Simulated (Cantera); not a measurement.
Standard-state values (1 bar) from the NASA 1993 polynomials, evaluated with Cantera. Values are per mole of reaction as written; species without (g) are pure solids or liquids, kept so even where they would boil at 1 bar.

2 CaO + 2 H(g) ⇌ 2 Ca + H2O2(g)

```
T (K)  ΔH° (kJ)  ΔS° (J/K)  ΔG° (kJ)  log10 K  condensed phases
-----  --------  ---------  --------  -------  ----------------
300           …          …         …        …     CaO(s), Ca(s)
1048      678.7      -20.7     700.4   -34.91     CaO(s), Ca(s)
1198          …          …         …        …     CaO(s), Ca(l)
1348      692.4       -8.3     703.5   -27.26     CaO(s), Ca(l)
1498      691.0       -9.2     704.8   -24.58     CaO(s), Ca(l)
1648          …          …         …        …     CaO(s), Ca(l)
1798      688.5      -10.8     707.8   -20.56     CaO(s), Ca(l)
1948          …          …         …        …     CaO(s), Ca(l)
```

### Question
Some entries are withheld; supply them.

### Answer

- 300, ΔH° (kJ): 697.8
- 300, ΔS° (J/K): 13.5
- 300, ΔG° (kJ): 693.8
- 300, log10 K: -120.80
- 1198, ΔH° (kJ): 693.8
- 1198, ΔS° (J/K): -7.2
- 1198, ΔG° (kJ): 702.4
- 1198, log10 K: -30.62
- 1648, ΔH° (kJ): 689.7
- 1648, ΔS° (J/K): -10.0
- 1648, ΔG° (kJ): 706.3
- 1648, log10 K: -22.39
- 1948, ΔH° (kJ): 687.2
- 1948, ΔS° (J/K): -11.5
- 1948, ΔG° (kJ): 709.5
- 1948, log10 K: -19.02
